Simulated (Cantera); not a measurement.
Mixture: C₂H₄ : O₂ : N₂ = 1 : 3.9 : 14.6 (molar parts), equivalence ratio 0.77, at 500000 Pa, adiabatic and at constant pressure. Ignition delay is the time to a rise of 400 K.

Cantera simulation using GRI-Mech 3.0 (53 species, 325 reactions); the numbers are that mechanism's predictions, not measurements. GRI-Mech 3.0 was tuned for natural gas; its chemistry of ethylene as a main component is partial and can be far from experiment.

Q: What does this change do: pressure from 500000 Pa to 1500000 Pa?

A: 
```json
[
 {"quantity": "delay at 1073 K", "before": "23.2 ms", "after": "16.0 ms"},
 {"quantity": "delay at 1148 K", "before": "2.85 ms", "after": "3.45 ms"},
 {"quantity": "delay at 1223 K", "before": "0.408 ms", "after": "0.622 ms"},
 {"quantity": "delay at 1298 K", "before": "76.0 µs", "after": "0.122 ms"},
 {"quantity": "delay at 1373 K", "before": "24.5 µs", "after": "28.9 µs"},
 {"quantity": "delay at 1448 K", "before": "12.8 µs", "after": "9.03 µs"},
 {"quantity": "delay at 1523 K", "before": "8.18 µs", "after": "4.30 µs"},
 {"quantity": "apparent activation energy between 1373 and 1523 K", "before": "130 kJ/mol", "after": "220 kJ/mol"}
]
```
The pressure lies above the range GRI-Mech 3.0 was tuned for (to about 10 atm).
